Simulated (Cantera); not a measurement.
## Adiabatic ignition

An adiabatic, constant-pressure homogeneous reactor starts with C₂H₄ : O₂ : N₂ = 1 : 5.66 : 67.9 (molar parts), at 1625 K and 21.0 bar.

Model: GRI-Mech 3.0 (53 species, 325 reactions), integrated in Cantera. GRI-Mech 3.0 was tuned for natural gas; its chemistry of ethylene as a main component is partial and can be far from experiment. The pressure lies above the range GRI-Mech 3.0 was tuned for (to about 10 atm).

```csv
t (s),T (K),x C₂H₄,x O₂,x O,x C₂H₆,x CH₂O,x N₂O
7.00e-6,1947,8.50e-12,0.0428,0.00192,<1e-12,3.74e-8,2.98e-6
1.74e-5,2052,<1e-12,0.0376,0.000808,<1e-12,1.77e-11,5.65e-6
4.33e-5,2094,<1e-12,0.0359,0.000217,<1e-12,<1e-12,4.48e-6
0.000108,2104,<1e-12,0.0356,7.55e-5,<1e-12,<1e-12,1.74e-6
0.000267,2105,<1e-12,0.0356,5.98e-5,<1e-12,<1e-12,1.22e-6
0.000665,2105,<1e-12,0.0355,5.96e-5,<1e-12,<1e-12,1.21e-6
0.00165,2105,<1e-12,0.0355,5.96e-5,<1e-12,<1e-12,1.21e-6
0.00411,2105,<1e-12,0.0355,5.95e-5,<1e-12,<1e-12,1.21e-6
0.0102,2105,<1e-12,0.0354,5.93e-5,<1e-12,<1e-12,1.21e-6
0.0254,2104,<1e-12,0.0353,5.88e-5,<1e-12,<1e-12,1.20e-6
0.0632,2102,<1e-12,0.0349,5.78e-5,<1e-12,<1e-12,1.19e-6
0.157,2099,<1e-12,0.0343,5.61e-5,<1e-12,<1e-12,1.18e-6
0.390,2096,<1e-12,0.0336,5.44e-5,<1e-12,<1e-12,1.17e-6
0.971,2095,<1e-12,0.0335,5.39e-5,<1e-12,<1e-12,1.16e-6
2.41,2095,<1e-12,0.0334,5.39e-5,<1e-12,<1e-12,1.16e-6
6.00,2095,<1e-12,0.0334,5.39e-5,<1e-12,<1e-12,1.16e-6
```
x: mole fraction; the columns are a selection and need not sum to one.

```yaml
time_of_steepest_temperature_rise: 4.06 µs
temperature at 6.00 s: 2095 K
equilibrium_temperature: 2095 K
x(C₂H₄) at 6.00 s: <1e-12 (gas-phase equilibrium <1e-12)
x(O₂) at 6.00 s: 0.0334 (gas-phase equilibrium 0.0334)
x(O) at 6.00 s: 5.39e-5 (gas-phase equilibrium 5.39e-5)
```
